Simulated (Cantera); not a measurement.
Input: 1 mol SiC, 0.025 mol CO2, 1.2 mol N2, at 1400 K and 2.80 bar.

These are equilibrium values from Cantera (NASA tables, ideal gas, pure condensed phases), not measurements of a reactor. Candidate condensed phases: C, Si, SiC, SiO2, Si2N2O, Si3N4; 34 gas species. N2 is the only nitrogen source here; it is nearly inert below about 1500 K, so the nitride shown seldom forms there in practice. Mutual solubility and eutectic melting of coexisting phases are not modelled. Equilibrium is a limit: real reactors are often held back by kinetics, nucleation or transport.

Base state: N2 1.000 (mole fractions); condensed: C(graphite) + Si2N2O(s) + Si3N4(s).

Q: What changes in the equilibrium state with this change: pressure from 2.80 bar to 1.80 mbar?

A: 
```csv
species,before,after
N2,1.000,0.981
CO,6.87e-6,0.0192
SiO,<1e-9,2.40e-5
"C(graphite), mol",1.02,0.0562
"Si2N2O(s), mol",0.0500,0.0270
"Si3N4(s), mol",0.300,0
"SiC(s), mol",0,0.946
```
